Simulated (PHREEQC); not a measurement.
A made-up water analysis in mg/kgw, 25 °C, pH 3.73, pe 11.1:

```tsv
constituent	mg/kgw
Na	253
K	83.7
Ca	81.9
Mg	51.6
Cl	278
S(6) as SO4	744
B	1.24
Zn	0.879
Cd	8.79
```

Na is adjusted to close the charge balance.
Valence states are taken as typed.

All values are PHREEQC results (ion-association model, wateq4f.dat), not measurements.

Question: Give the saturation index SI = log(IAP/K) of Mirabilite (Na2SO4:10H2O), Epsomite (MgSO4:7H2O), before anything precipitates. Which could form?

Answer: Mirabilite -5.34; Epsomite -3.43. All of them are undersaturated. (pH 3.73.)
